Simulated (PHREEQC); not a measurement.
Consider water at 25 °C with 0.023 mol/kgw MgSO4. Closed to the air; pH follows from the charge balance.

All values are PHREEQC results (Pitzer model, pitzer.dat), not measurements.

Question: Give the saturation index SI = log(IAP/K) of Kieserite (MgSO4:H2O), Epsomite (MgSO4:7H2O), Hexahydrite (MgSO4:6H2O), Brucite (Mg(OH)2), before anything precipitates. Which could form?

Answer: Kieserite -4.01; Epsomite -2.44; Hexahydrite -2.72; Brucite -5.37. All of them are undersaturated.
